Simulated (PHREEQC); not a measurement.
0.01 mol of Chalcedony (SiO2) is brought to equilibrium with 1 kg of water holding 0.001 mol/kgw NaCl, at 20 °C, the pH being set by adding NaOH or HCl. Oxygen is held at 0.21 atm. No CO2 enters from the air. Solids allowed: Chalcedony. Others were left out.

The numbers come from PHREEQC with the ion-association model, wateq4f.dat.

Question: Predict dissolved Si (mol/kgw), H3SiO4- (mol/kgw) at pH = 9, 9.5.

Answer: 
```tsv
pH	dissolved Si (mol/kgw)	H3SiO4- (mol/kgw)
9	0.000276	3.13e-5
9.5	0.000344	9.92e-5
```

Species that the database lacks are ignored.
